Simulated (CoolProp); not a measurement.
The fluid at 298.15 K and 6.37 MPa (liquid) is heated at constant pressure to 313.5 K. The same conditions are run with several fluids, on thermodynamics alone (safety and materials aside).

The numbers come from the reference Helmholtz-energy equation of state of each fluid (diethyl ether: Thol 2014; R1233zd(E): Akasaka 2022; octamethylcyclotetrasiloxane (D4): Thol 2015; R404A: Lemmon 2003; dodecamethylcyclohexasiloxane (D6): Colonna 2008) in CoolProp. Blends and air are pseudo-pure fits.

Question: Rank diethyl ether, R1233zd(E), octamethylcyclotetrasiloxane (D4), R404A, dodecamethylcyclohexasiloxane (D6) by heat (kJ/kg), highest first.

Answer: diethyl ether (35.8), octamethylcyclotetrasiloxane (D4) (25.8), dodecamethylcyclohexasiloxane (D6) (24.3), R404A (22.4), R1233zd(E) (18.2)

```tsv
fluid	final density (kg/m³)
diethyl ether	699
R1233zd(E)	1250
octamethylcyclotetrasiloxane (D4)	943
R404A	1030
dodecamethylcyclohexasiloxane (D6)	967
```
